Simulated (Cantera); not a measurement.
A closed system holds: 1 mol acetone, 6.6 mol H₂, 0.42 mol N₂, 0.2 mol H₂O, equilibrated at 1 atm.

Equilibrium computed with Cantera from the NASA thermochemical tables; the gas is ideal and each condensed phase is pure. Candidate condensed phases: C, C₆H₆, C₇H₈, C₈H₁₈, H₂O; 136 gas species. The feed counts by its element totals alone. Rates play no part. All values below are at 2000 K.

Base state: H₂ 0.854, CO 0.105, N₂ 0.0354, HCN 0.00256, H 0.00149, C₂H₂ (acetylene) 0.000656, CH₄ 0.000314, HNC 0.000146 (mole fractions); condensed: C(graphite).

### Question
What changes in the equilibrium state with this change: pressure from 1 atm to 4.90 mbar?

### Answer
```
species             before    after
----------------  --------  -------
H₂                   0.854    0.836
CO                   0.105    0.104
N₂                  0.0354   0.0351
H                  0.00149   0.0212
CH₄               0.000314  1.46e-6
H₂O                1.07e-5  4.99e-8
C(graphite), mol      1.75     1.75
```
